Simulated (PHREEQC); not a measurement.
Predominance of Cu at 25 °C: total Cu 0.002 mol/kgw, in an inert sodium salt; pH is set by adding NaOH or an inert acid, and the ionic strength runs from 0.018 to 0.47 mol/kgw over the map. No CO2 enters from the air. The second axis is log10 of total S(6) in mol/kgw; Cu is present as Cu(2), under 0.21 atm of O2. Solids allowed: Tenorite, Brochantite, Antlerite, Chalcanthite. Others were left out.  Each point names the form that holds most of the Cu.

Computed with PHREEQC (ion-association model, wateq4f.dat).

```
log total S(6) | pH from 2 to 12 in steps of 0.62
  -0.9 | b b b b b b c c a a a a a a a a a
 -1.23 | b b b b b b c c a a a a a a a a a
 -1.57 | b b b b b b c c a a a a a a a a a
  -1.9 | b b b b b b c c a a a a a a a a a
 -2.23 | b b b b b b c a a a a a a a a a a
 -2.57 | b b b b b b c a a a a a a a a a a
  -2.9 | b b b b b b c a a a a a a a a a a
 -3.23 | b b b b b b a a a a a a a a a a a
 -3.57 | b b b b b b a a a a a a a a a a a
  -3.9 | b b b b b b a a a a a a a a a a a
 -4.23 | b b b b b b a a a a a a a a a a a
 -4.57 | b b b b b b a a a a a a a a a a a
  -4.9 | b b b b b b a a a a a a a a a a a
```

Key: a = Tenorite (solid), b = Cu+2, c = Brochantite (solid).

Phases and species missing from the database can't appear, and slow reactions may keep a real system off this map.
